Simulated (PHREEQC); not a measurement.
Predominance of As at 25 °C: total As 0.0005 mol/kgw, Br 0.00045, in an inert sodium salt; pH is set by adding NaOH or an inert acid, and the ionic strength runs from 0.013 to 0.15 mol/kgw over the map. No CO2 enters from the air. The second axis is pe, inside the stability field of water, with full redox equilibrium. The run lets Arsenolite, As_native precipitate or redissolve, and no other solid.  Each point names the form that holds most of the As.

Model: ion-association model, wateq4f.dat, run in PHREEQC.

Question: At pe = 3.5, how does the predominant form change with pH (grid from 1 to 13, step 1)?

Answer: H3AsO3 (aq) at pH 1 to 4; H2AsO4- at pH 5 to 7; HAsO4-2 at pH 8 to 11; AsO4-3 at pH 12 to 13.

Question: At pe = -5.5, how does the predominant form change with pH (grid from 6 to 13, step 1)?

Answer: As_native (solid) at pH 6 to 8; H3AsO3 (aq) at pH 9; H2AsO3- at pH 10; HAsO4-2 at pH 11; AsO4-3 at pH 12 to 13.

Phases and species missing from the database can't appear, and slow reactions may keep a real system off this map.  Bromine and chlorine redox is not in the database.
